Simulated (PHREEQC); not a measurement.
Dissolve 0.6 mol KCl and 0.011 mol Na2B4O7 per kg of water at 25 °C. It is in equilibrium with CO2 at log p = 0 (atm). Otherwise closed; pH follows from the charge balance.

Model: Pitzer model, pitzer.dat, run in PHREEQC.

Give the saturation index SI = log(IAP/K) of Boric_acid,s (B(OH)3), Halite (NaCl), before anything precipitates. Which could form?

Boric_acid,s -1.35; Halite -3.83. All of them are undersaturated. (pH 5.97.)
